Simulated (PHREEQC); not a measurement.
0.82 g of hydrous ferric oxide (600 m²/g; 0.2 weak and 0.005 strong sites per Fe, Dzombak-Morel constants, diffuse double layer) in 1 kg of water with 0.001 mol/kgw of an inert sodium salt and 0.054 mmol/kgw MnCl2, at 25 °C; the pH is set by adding NaOH or the inert anion's acid. The system is closed to oxygen. No CO2 enters from the air. Nothing may precipitate in this run.

Base run: PHREEQC, ion-association model, wateq4f.dat. Each further column changes one thing. The table gives surface charge σ (C/m²).

```csv
pH,base,background salt from 0.001 to 0.0001 mol/kgw,oxide from 0.82 to 4.1 g/kgw,0.00022 mol/kgw CdCl2 added
3,0.269,0.249,0.302,0.279
4.33,0.100,0.068,0.123,0.113
5,0.056,0.033,0.065,0.065
5.67,0.029,0.015,0.032,0.035
7,0.007,0.003,0.006,0.009
8.33,-0.001,0.000,-0.001,0.000
9,-0.004,-0.002,-0.005,-0.003
9.67,-0.010,-0.005,-0.011,-0.009
11,-0.054,-0.044,-0.062,-0.045
```

The oxide is taken as insoluble; below pH 4 it would dissolve.
